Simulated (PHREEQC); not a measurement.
Part of a PHREEQC output (ion-association model, wateq4f.dat) (species under 1e-09 mol/kgw left out):

```
Initial solution 1.

-----------------------------Solution composition------------------------------

	Elements           Molality       Moles

	Cd                9.300e-04   9.300e-04
	Cl                4.086e-02   4.086e-02
	Li                4.820e-02   4.820e-02
	N(5)              9.200e-03   9.200e-03

----------------------------Description of solution----------------------------

                                       pH  =   5.924      Charge balance
                                       pe  =   4.000
                        Activity of water  =   0.998
                 Ionic strength (mol/kgw)  =   4.966e-02
                       Mass of water (kg)  =   1.000e+00
                 Total alkalinity (eq/kg)  =  -6.438e-17
                       Temperature (°C)  =  90.00
                  Electrical balance (eq)  =   2.121e-15
 Percent error, 100*(Cat-|An|)/(Cat+|An|)  =   0.00
                               Iterations  =   5
                                  Total H  = 1.110124e+02
                                  Total O  = 5.553382e+01

----------------------------Distribution of species----------------------------

                                               Log       Log       Log    mole V
   Species          Molality    Activity  Molality  Activity     Gamma  cm³/mol

   H+              1.424e-06   1.191e-06    -5.846    -5.924    -0.078      0.00
   OH-             3.944e-07   3.111e-07    -6.404    -6.507    -0.103     (0)
   H2O             5.551e+01   9.983e-01     1.744    -0.001     0.000     18.66
Cd            9.300e-04
   CdCl+           5.535e-04   4.418e-04    -3.257    -3.355    -0.098     (0)
   Cd+2            3.006e-04   1.220e-04    -3.522    -3.914    -0.392     (0)
   CdCl2           7.029e-05   7.110e-05    -4.153    -4.148     0.005     (0)
   CdCl3-          3.983e-06   3.179e-06    -5.400    -5.498    -0.098     (0)
   CdNO3+          5.749e-07   4.589e-07    -6.240    -6.338    -0.098     (0)
   CdOH+           5.574e-07   4.449e-07    -6.254    -6.352    -0.098     (0)
   CdOHCl          4.714e-07   4.768e-07    -6.327    -6.322     0.005     (0)
   Cd2OH+3         1.040e-09   1.368e-10    -8.983    -9.864    -0.881     (0)
Cl            4.086e-02
   Cl-             4.015e-02   3.173e-02    -1.396    -1.499    -0.102     (0)
   CdCl+           5.535e-04   4.418e-04    -3.257    -3.355    -0.098     (0)
   CdCl2           7.029e-05   7.110e-05    -4.153    -4.148     0.005     (0)
   CdCl3-          3.983e-06   3.179e-06    -5.400    -5.498    -0.098     (0)
   CdOHCl          4.714e-07   4.768e-07    -6.327    -6.322     0.005     (0)
Li            4.820e-02
   Li+             4.820e-02   3.921e-02    -1.317    -1.407    -0.090     (0)
N(5)          9.200e-03
   NO3-            9.199e-03   7.203e-03    -2.036    -2.142    -0.106     (0)
   CdNO3+          5.749e-07   4.589e-07    -6.240    -6.338    -0.098     (0)

------------------------------Saturation indices-------------------------------

  Phase               SI** log IAP   log K(363 K,   1 atm)

  Cd(gamma)       -23.12    -11.91   11.21  Cd
  Cd(OH)2          -5.72      7.93   13.65  Cd(OH)2
  Cd(OH)2(a)       -3.07      7.93   11.01  Cd(OH)2
  CdCl2            -5.64     -6.91   -1.27  CdCl2
  CdCl2:2.5H2O     -5.20     -6.91   -1.72  CdCl2:2.5H2O
  CdCl2:H2O        -4.96     -6.91   -1.95  CdCl2:H2O
  CdMetal         -23.04    -11.91   11.13  Cd
  CdOHCl           -2.04      0.51    2.55  CdOHCl
  H2(g)           -19.85    -23.23   -3.38  H2
  H2O(g)           -0.13     -0.00    0.13  H2O
  Monteponite      -2.59      7.93   10.52  CdO
  O2(g)           -25.59    -28.70   -3.11  O2

**For a gas, SI = log10(fugacity). Fugacity = pressure * phi / 1 atm.
  For ideal gases, phi = 1.
```

Question: What share of the Cl does its main species hold, and what mean charge does dissolved Cl carry?

Answer: Cl- holds 98 % of the Cl; over all its species the charge per Cl is -0.97.

This is a speciation only: nothing precipitates in the calculation. Away from 25 °C the constants follow the database's enthalpies or fits; those with neither stay at their 25 °C values. Rows of some solids may be left out of the saturation table. The pe isn't typed and stays at its default of 4, so the indices of metals, sulfur and redox gases mean little. Solids whose constants lack an enthalpy keep their 25 °C log K in the table.
